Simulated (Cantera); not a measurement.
A freely propagating, adiabatic, planar premixed flame of 6.03 % C2H6, 16.2 % O2, 77.8 % N2, equivalence ratio 1.3, unburnt at 723 K and 0.270 bar; multicomponent+Soret transport, grid criteria slope 0.08 and curve 0.16, no radiation.

Computed with Cantera and GRI-Mech 3.0 (53 species, 325 reactions). Burning velocities carry a grid error of a few per cent, more on coarse grids.

### Question
Predict: laminar burning velocity; thermal thickness; peak x(C2H); peak x(CH2O); peak x(C2H2).

### Answer
* **laminar burning velocity**: 157 cm/s
* **thermal thickness**: 1.12 mm
* **peak x(C2H)**: 5.69e-6
* **peak x(CH2O)**: 0.00220
* **peak x(C2H2)**: 0.00277
